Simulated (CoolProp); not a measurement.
A single-stage vapour-compression cycle with R1123: evaporating at 228.15 K (dew point), condensing at 260.15 K (bubble point), superheat 8 K, subcooling 2 K, compressor efficiency 0.85, no pressure losses. Each further row changes one setting.

Computed with CoolProp (reference Helmholtz-energy equation of state, Akasaka 2020).

| case | cooling COP | pressure ratio | discharge temperature (K) | refrigerating effect (kJ/kg) | volumetric capacity (kJ/m³) |
|---|---|---|---|---|---|
| as stated | (withheld) | 3.32 | 286.8 | 179 | 1730 |
| evaporating temperature 233.15 K | 6.49 | (withheld) | 283.2 | (withheld) | 2150 |
| condensing temperature 255.15 K | (withheld) | 2.82 | 279.5 | 186 | 1800 |
| subcooling 7 K | (withheld) | 3.32 | 286.8 | 186 | 1800 |
| superheat 18 K | (withheld) | 3.32 | 297.2 | 187 | (withheld) |
| compressor efficiency 0.75 | 4.63 | 3.32 | (withheld) | 179 | 1730 |

Task: Fill in the missing entries.

Result: 
- as stated, cooling COP: 5.25
- evaporating temperature 233.15 K, pressure ratio: 2.69
- evaporating temperature 233.15 K, refrigerating effect (kJ/kg): 182
- condensing temperature 255.15 K, cooling COP: 6.37
- subcooling 7 K, cooling COP: 5.45
- superheat 18 K, cooling COP: 5.21
- superheat 18 K, volumetric capacity (kJ/m³): 1720
- compressor efficiency 0.75, discharge temperature (K): 291.7
